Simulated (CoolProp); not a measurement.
A single-stage vapour-compression cycle with the fluid: evaporating at 284.15 K (dew point), condensing at 317.15 K (bubble point), superheat 10 K, subcooling 5 K, compressor efficiency 0.7, no pressure losses. The same conditions are run with several fluids, on thermodynamics alone (safety and materials aside).

The numbers come from the reference Helmholtz-energy equation of state of each fluid (n-perfluorohexane: Gao 2022; hydrogen sulfide: Lemmon 2006; diethyl ether: Thol 2014; R22: Kamei 1995; isohexane: Lemmon 2006; R1336mzz(Z): McLinden 2020) in CoolProp.

```
fluid              cooling COP  pressure ratio  discharge temperature (K)  refrigerating effect (kJ/kg)  volumetric capacity (kJ/m³)
-----------------  -----------  --------------  -------------------------  ----------------------------  ---------------------------
n-perfluorohexane         5.22               ?                      317.1                          75.3                          162
hydrogen sulfide             ?               ?                      379.3                           394                         8810
diethyl ether             5.56            3.47                          ?                             ?                          413
R22                       5.15            2.41                      352.2                           168                         4730
isohexane                 5.57            3.83                      327.9                           310                          169
R1336mzz(Z)               5.50            3.57                          ?                             ?                          421
```

Q: Complete the blanks.

A: 
- n-perfluorohexane, pressure ratio: 4.14
- hydrogen sulfide, cooling COP: 5.01
- hydrogen sulfide, pressure ratio: 2.22
- diethyl ether, discharge temperature (K): 331.8
- diethyl ether, refrigerating effect (kJ/kg): 329
- R1336mzz(Z), discharge temperature (K): 328.1
- R1336mzz(Z), refrigerating effect (kJ/kg): 149

The compression ends wet for: n-perfluorohexane.
